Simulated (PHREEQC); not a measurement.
PHREEQC input (ion-association model, wateq4f.dat):

```
SOLUTION 1
  temp 25
  units mol/kgw
  pH 7 charge
  S(6) 0.26
  Cu(2) 0.26
  Cl 0.0506
  Ni 0.0028
  C(4) 0.0054
  Na 0.0504
END
```

Output (species under 1e-12 mol/kgw left out):

```
Initial solution 1.

-----------------------------Solution composition------------------------------

	Elements           Molality       Moles

	C(4)              5.400e-03   5.400e-03
	Cl                5.060e-02   5.060e-02
	Cu(2)             2.600e-01   2.600e-01
	Na                5.040e-02   5.040e-02
	Ni                2.800e-03   2.800e-03
	S(6)              2.600e-01   2.600e-01

----------------------------Description of solution----------------------------

                                       pH  =   4.993      Charge balance
                                       pe  =   4.000
                        Activity of water  =   0.992
                 Ionic strength (mol/kgw)  =   5.456e-01
                       Mass of water (kg)  =   1.000e+00
                 Total alkalinity (eq/kg)  =   5.400e-03
                       Total CO2 (mol/kg)  =   5.400e-03
                       Temperature (°C)  =  25.00
                  Electrical balance (eq)  =   1.138e-14
 Percent error, 100*(Cat-|An|)/(Cat+|An|)  =   0.00
                               Iterations  =  10
                                  Total H  = 1.110178e+02
                                  Total O  = 5.656238e+01

----------------------------Distribution of species----------------------------

                                               Log       Log       Log    mole V
   Species          Molality    Activity  Molality  Activity     Gamma  cm³/mol

   H+              1.334e-05   1.016e-05    -4.875    -4.993    -0.118      0.00
   OH-             1.563e-09   9.776e-10    -8.806    -9.010    -0.204     (0)
   H2O             5.551e+01   9.918e-01     1.744    -0.004     0.000     18.07
C(4)          5.400e-03
   CO2             2.573e-03   2.917e-03    -2.590    -2.535     0.055     (0)
   CuHCO3+         2.549e-03   1.876e-03    -2.594    -2.727    -0.133     (0)
   HCO3-           1.844e-04   1.267e-04    -3.734    -3.897    -0.163     (0)
   CuCO3           8.186e-05   9.282e-05    -4.087    -4.032     0.055     (0)
   NiHCO3+         8.572e-06   6.308e-06    -5.067    -5.200    -0.133     (0)
   NaHCO3          1.990e-06   2.256e-06    -5.701    -5.647     0.055     (0)
   NiCO3           1.380e-06   1.564e-06    -5.860    -5.806     0.055     (0)
   CO3-2           2.627e-09   5.851e-10    -8.581    -9.233    -0.652     (0)
   NaCO3-          5.023e-10   3.450e-10    -9.299    -9.462    -0.163     (0)
   Cu(CO3)2-2      2.332e-10   6.837e-11    -9.632   -10.165    -0.533     (0)
   Ni(CO3)2-2      5.424e-12   1.591e-12   -11.266   -11.798    -0.533     (0)
Cl            5.060e-02
   Cl-             4.681e-02   2.984e-02    -1.330    -1.525    -0.196     (0)
   CuCl+           3.684e-03   2.372e-03    -2.434    -2.625    -0.191     (0)
   NiCl+           3.673e-05   2.703e-05    -4.435    -4.568    -0.133     (0)
   CuCl2           3.353e-05   3.802e-05    -4.475    -4.420     0.055     (0)
   NiCl2           2.583e-06   2.929e-06    -5.588    -5.533     0.055     (0)
   CuCl3-          6.250e-09   4.025e-09    -8.204    -8.395    -0.191     (0)
   CuCl4-2         2.887e-12   6.019e-13   -11.540   -12.220    -0.681     (0)
Cu(2)         2.600e-01
   CuSO4           1.298e-01   1.471e-01    -0.887    -0.832     0.055     (0)
   Cu+2            1.213e-01   2.954e-02    -0.916    -1.530    -0.614     (0)
   CuCl+           3.684e-03   2.372e-03    -2.434    -2.625    -0.191     (0)
   CuHCO3+         2.549e-03   1.876e-03    -2.594    -2.727    -0.133     (0)
   Cu2(OH)2+2      1.242e-03   3.642e-04    -2.906    -3.439    -0.533     (0)
   CuCO3           8.186e-05   9.282e-05    -4.087    -4.032     0.055     (0)
   CuOH+           4.480e-05   2.885e-05    -4.349    -4.540    -0.191     (0)
   CuCl2           3.353e-05   3.802e-05    -4.475    -4.420     0.055     (0)
   Cu(OH)2         5.191e-06   5.886e-06    -5.285    -5.230     0.055     (0)
   CuCl3-          6.250e-09   4.025e-09    -8.204    -8.395    -0.191     (0)
   Cu(CO3)2-2      2.332e-10   6.837e-11    -9.632   -10.165    -0.533     (0)
   CuCl4-2         2.887e-12   6.019e-13   -11.540   -12.220    -0.681     (0)
Na            5.040e-02
   Na+             4.476e-02   3.167e-02    -1.349    -1.499    -0.150     (0)
   NaSO4-          5.637e-03   3.872e-03    -2.249    -2.412    -0.163     (0)
   NaHCO3          1.990e-06   2.256e-06    -5.701    -5.647     0.055     (0)
   NaCO3-          5.023e-10   3.450e-10    -9.299    -9.462    -0.163     (0)
Ni            2.800e-03
   NiSO4           1.513e-03   1.716e-03    -2.820    -2.766     0.055     (0)
   Ni+2            1.230e-03   3.607e-04    -2.910    -3.443    -0.533     (0)
   NiCl+           3.673e-05   2.703e-05    -4.435    -4.568    -0.133     (0)
   NiHCO3+         8.572e-06   6.308e-06    -5.067    -5.200    -0.133     (0)
   Ni(SO4)2-2      7.665e-06   2.248e-06    -5.115    -5.648    -0.533     (0)
   NiCl2           2.583e-06   2.929e-06    -5.588    -5.533     0.055     (0)
   NiCO3           1.380e-06   1.564e-06    -5.860    -5.806     0.055     (0)
   NiOH+           6.607e-09   4.862e-09    -8.180    -8.313    -0.133     (0)
   Ni(CO3)2-2      5.424e-12   1.591e-12   -11.266   -11.798    -0.533     (0)
S(6)          2.600e-01
   CuSO4           1.298e-01   1.471e-01    -0.887    -0.832     0.055     (0)
   SO4-2           1.230e-01   2.440e-02    -0.910    -1.613    -0.703     (0)
   NaSO4-          5.637e-03   3.872e-03    -2.249    -2.412    -0.163     (0)
   NiSO4           1.513e-03   1.716e-03    -2.820    -2.766     0.055     (0)
   HSO4-           3.646e-05   2.409e-05    -4.438    -4.618    -0.180     (0)
   Ni(SO4)2-2      7.665e-06   2.248e-06    -5.115    -5.648    -0.533     (0)

------------------------------Saturation indices-------------------------------

  Phase               SI** log IAP   log K(298 K,   1 atm)

  Antlerite         5.47     13.76    8.29  Cu3(OH)4SO4
  Atacamite         3.04     10.38    7.34  Cu2(OH)3Cl
  Azurite           3.83      7.58    3.75  Cu3(OH)2(CO3)2
  Brochantite       6.87     22.21   15.34  Cu4(OH)6SO4
  Bunsenite        -5.91      6.54   12.45  NiO
  Chalcanthite     -0.52     -3.16   -2.64  CuSO4:5H2O
  CO2(g)           -1.07     -2.54   -1.47  CO2
  Cu(OH)2          -0.19      8.45    8.64  Cu(OH)2
  CuCO3            -1.13    -10.76   -9.63  CuCO3
  CuOCuSO4         -6.22      5.31   11.53  CuO:CuSO4
  CuSO4            -6.15     -3.14    3.01  CuSO4
  H2(g)           -17.99    -21.14   -3.15  H2
  H2O(g)           -1.51     -0.00    1.51  H2O
  Halite           -4.61     -3.02    1.58  NaCl
  Langite           5.41     22.20   16.79  Cu4(OH)6SO4:H2O
  Malachite         2.87      8.02    5.15  Cu2(OH)2CO3
  Melanothallite   -8.31     -4.58    3.73  CuCl2
  Mirabilite       -3.53     -4.65   -1.11  Na2SO4:10H2O
  Morenosite       -2.72     -5.08   -2.36  NiSO4:7H2O
  Nahcolite        -4.85     -5.40   -0.55  NaHCO3
  Natron          -10.96    -12.27   -1.31  Na2CO3:10H2O
  Ni(OH)2          -4.26      6.54   10.80  Ni(OH)2
  Ni4(OH)6SO4     -17.45     14.55   32.00  Ni4(OH)6SO4
  O2(g)           -47.22    -50.11   -2.89  O2
  Retgersite       -3.04     -5.08   -2.04  NiSO4:6H2O
  Tenorite          0.83      8.45    7.62  CuO
  Thenardite       -4.43     -4.61   -0.18  Na2SO4
  Thermonatrite   -12.36    -12.24    0.12  Na2CO3:H2O
  Trona           -16.84    -17.64   -0.80  NaHCO3:Na2CO3:2H2O

**For a gas, SI = log10(fugacity). Fugacity = pressure * phi / 1 atm.
  For ideal gases, phi = 1.
```

Precipitation was switched off in this run. Saturation is exceeded, for instance for Antlerite, Atacamite; the values hold only as long as no solid forms. Rows of some solids may be left out of the saturation table. The pe isn't typed and stays at its default of 4, so the indices of metals, sulfur and redox gases mean little.
